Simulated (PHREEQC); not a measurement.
PHREEQC input (ion-association model, wateq4f.dat):

```
SOLUTION 1
  temp 25
  units mol/kgw
  pH 7 charge
  Na 0.29
END
```

Output (species under 1e-10 mol/kgw left out):

```
Initial solution 1.

-----------------------------Solution composition------------------------------

	Elements           Molality       Moles

	Na                2.900e-01   2.900e-01

----------------------------Description of solution----------------------------

                                       pH  =  13.297      Charge balance
                                       pe  =   4.000
                        Activity of water  =   0.990
                 Ionic strength (mol/kgw)  =   2.900e-01
                       Mass of water (kg)  =   1.000e+00
                 Total alkalinity (eq/kg)  =   2.900e-01
                       Temperature (°C)  =  25.00
                  Electrical balance (eq)  =  -4.441e-16
 Percent error, 100*(Cat-|An|)/(Cat+|An|)  =  -0.00
                               Iterations  =  11
                                  Total H  = 1.113024e+02
                                  Total O  = 5.579622e+01

----------------------------Distribution of species----------------------------

                                               Log       Log       Log    mole V
   Species          Molality    Activity  Molality  Activity     Gamma  cm³/mol

   OH-             2.900e-01   1.962e-01    -0.538    -0.707    -0.170     (0)
   H2O             5.551e+01   9.901e-01     1.744    -0.004     0.000     18.07
Na            2.900e-01
   Na+             2.900e-01   2.105e-01    -0.538    -0.677    -0.139     (0)

------------------------------Saturation indices-------------------------------

  Phase               SI** log IAP   log K(298 K,   1 atm)

  H2(g)           -34.59    -37.74   -3.15  H2
  H2O(g)           -1.51     -0.00    1.51  H2O
  O2(g)           -14.01    -16.90   -2.89  O2

**For a gas, SI = log10(fugacity). Fugacity = pressure * phi / 1 atm.
  For ideal gases, phi = 1.
```

This is a speciation only: nothing precipitates in the calculation. Rows of some solids may be left out of the saturation table. The pe isn't typed and stays at its default of 4, so the indices of metals, sulfur and redox gases mean little.
